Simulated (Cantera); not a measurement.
Standard-state values (1 bar) from the NASA 1993 polynomials, evaluated with Cantera. Values are per mole of reaction as written; species without (g) are pure solids or liquids, kept so even where they would boil at 1 bar.

4 H2(g) + N2(g) + 2 LiCl → 2 Li + 2 NH4Cl

```json
[
 {"T (K)": "423", "ΔH° (kJ)": "187.5", "ΔS° (J/K)": "-584.9", "ΔG° (kJ)": "434.9", "log10 K": "-53.70", "condensed phases": "LiCl(s), Li(s), NH4Cl(s)"},
 {"T (K)": "473", "ΔH° (kJ)": "202.0", "ΔS° (J/K)": "-552.9", "ΔG° (kJ)": "463.6", "log10 K": "-51.19", "condensed phases": "LiCl(s), Li(l), NH4Cl(s)"},
 {"T (K)": "523", "ΔH° (kJ)": "?", "ΔS° (J/K)": "?", "ΔG° (kJ)": "?", "log10 K": "?", "condensed phases": "LiCl(s), Li(l), NH4Cl(s)"},
 {"T (K)": "573", "ΔH° (kJ)": "201.2", "ΔS° (J/K)": "-554.6", "ΔG° (kJ)": "519.0", "log10 K": "-47.31", "condensed phases": "LiCl(s), Li(l), NH4Cl(s)"},
 {"T (K)": "623", "ΔH° (kJ)": "201.4", "ΔS° (J/K)": "-554.3", "ΔG° (kJ)": "546.7", "log10 K": "-45.84", "condensed phases": "LiCl(s), Li(l), NH4Cl(s)"},
 {"T (K)": "673", "ΔH° (kJ)": "?", "ΔS° (J/K)": "?", "ΔG° (kJ)": "?", "log10 K": "?", "condensed phases": "LiCl(s), Li(l), NH4Cl(s)"},
 {"T (K)": "723", "ΔH° (kJ)": "203.0", "ΔS° (J/K)": "-551.9", "ΔG° (kJ)": "602.0", "log10 K": "-43.49", "condensed phases": "LiCl(s), Li(l), NH4Cl(s)"},
 {"T (K)": "773", "ΔH° (kJ)": "204.4", "ΔS° (J/K)": "-550.0", "ΔG° (kJ)": "629.6", "log10 K": "-42.54", "condensed phases": "LiCl(s), Li(l), NH4Cl(s)"}
]
```

Question: Complete the blanks.

Answer: 
- 523, ΔH° (kJ): 201.4
- 523, ΔS° (J/K): -554.2
- 523, ΔG° (kJ): 491.2
- 523, log10 K: -49.06
- 673, ΔH° (kJ): 202.0
- 673, ΔS° (J/K): -553.4
- 673, ΔG° (kJ): 574.4
- 673, log10 K: -44.58
